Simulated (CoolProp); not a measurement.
The fluid at 310.73 K and 2.22 MPa flows at 0.16 m/s in a round tube of 10 mm bore and 0.25 µm roughness, fully developed (64/Re and Nu = 3.66 if laminar; Colebrook and Gnielinski if turbulent). The same conditions are run with several fluids, on thermodynamics alone (safety and materials aside).

Values from CoolProp's reference Helmholtz-energy equation of state of each fluid (C2F6 (R116): Lemmon 2006; CHF3 (R23): Penoncello 2003; CF4 (R14): Platzer 1990; R13: Platzer 1990; oxygen: Schmidt 1985). The equations of Platzer and Polt are older, rougher fits.

Q: Rank C2F6 (R116), CHF3 (R23), CF4 (R14), R13, oxygen by Reynolds number, highest first.

A: C2F6 (R116) (15300), R13 (11300), CHF3 (R23) (7160), CF4 (R14) (6800), oxygen (2050)

```csv
fluid,Darcy friction factor,pressure drop (Pa/m),heat-transfer coefficient (W/(m² K)),mass flow (kg/h)
C2F6 (R116),0.0277,5.50,82.7,7.02
CHF3 (R23),0.0338,3.11,42.9,3.25
CF4 (R14),0.0343,3.57,40.7,3.68
R13,0.0300,4.32,55.3,5.10
oxygen,0.0312,1.11,10.3,1.26
```

Above 300 K oxygen's equation is extrapolated.

Transport values come from each fluid's own correlations; those of C2F6 (R116), CF4 (R14), R13 are estimates that may be off by 10 % or more.
